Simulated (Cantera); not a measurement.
An adiabatic, constant-volume homogeneous reactor starts with CH₄ : O₂ : N₂ = 1 : 1.18 : 4.42 (molar parts), at 1075 K and 47000 Pa. Integrator tolerance rtol = 1e-08.

Model: GRI-Mech 3.0 (53 species, 325 reactions), integrated in Cantera.

What does this change do: CH4 1 to 1.4 parts?


```json
[
 {"quantity": "time of steepest temperature rise", "before": "0.789 s", "after": "0.951 s"},
 {"quantity": "temperature at 2.00 s", "before": "2621 K", "after": "2245 K"},
 {"quantity": "equilibrium temperature", "before": "2621 K", "after": "2245 K"},
 {"quantity": "x(CH₄) at 2.00 s", "before": "2.92e-12 (gas-phase equilibrium 3.33e-12)", "after": "2.55e-10 (gas-phase equilibrium 2.91e-10)"},
 {"quantity": "x(O₂) at 2.00 s", "before": "0.000171 (gas-phase equilibrium 0.000171)", "after": "3.67e-7 (gas-phase equilibrium 3.67e-7)"},
 {"quantity": "x(H₂O₂) at 2.00 s", "before": "2.05e-8 (gas-phase equilibrium 2.05e-8)", "after": "2.53e-10 (gas-phase equilibrium 2.53e-10)"},
 {"quantity": "x(CH₂CO) at 2.00 s", "before": "<1e-12 (gas-phase equilibrium <1e-12)", "after": "<1e-12 (gas-phase equilibrium <1e-12)"},
 {"quantity": "x(CH₂O) at 2.00 s", "before": "6.10e-9 (gas-phase equilibrium 6.10e-9)", "after": "1.63e-8 (gas-phase equilibrium 1.63e-8)"}
]
```

What does this change do: initial temperature 1075 to 1325 K?


```tsv
quantity	before	after
time of steepest temperature rise	0.789 s	18.7 ms
temperature at 2.00 s	2621 K	2738 K
equilibrium temperature	2621 K	2738 K
x(CH₄) at 2.00 s	2.92e-12 (gas-phase equilibrium 3.33e-12)	1.36e-12 (gas-phase equilibrium 1.57e-12)
x(O₂) at 2.00 s	0.000171 (gas-phase equilibrium 0.000171)	0.000522 (gas-phase equilibrium 0.000522)
x(H₂O₂) at 2.00 s	2.05e-8 (gas-phase equilibrium 2.05e-8)	3.97e-8 (gas-phase equilibrium 3.97e-8)
x(CH₂CO) at 2.00 s	<1e-12 (gas-phase equilibrium <1e-12)	<1e-12 (gas-phase equilibrium <1e-12)
x(CH₂O) at 2.00 s	6.10e-9 (gas-phase equilibrium 6.10e-9)	5.13e-9 (gas-phase equilibrium 5.13e-9)
```

What does this change do: pressure from 47000 Pa to 26000 Pa?


```csv
quantity,before,after
time of steepest temperature rise,0.789 s,1.30 s
temperature at 2.00 s,2621 K,2594 K
equilibrium temperature,2621 K,2594 K
x(CH₄) at 2.00 s,2.92e-12 (gas-phase equilibrium 3.33e-12),<1e-12 (gas-phase equilibrium 1.10e-12)
x(O₂) at 2.00 s,0.000171 (gas-phase equilibrium 0.000171),0.000243 (gas-phase equilibrium 0.000243)
x(H₂O₂) at 2.00 s,2.05e-8 (gas-phase equilibrium 2.05e-8),1.70e-8 (gas-phase equilibrium 1.70e-8)
x(CH₂CO) at 2.00 s,<1e-12 (gas-phase equilibrium <1e-12),<1e-12 (gas-phase equilibrium <1e-12)
x(CH₂O) at 2.00 s,6.10e-9 (gas-phase equilibrium 6.10e-9),3.31e-9 (gas-phase equilibrium 3.31e-9)
```
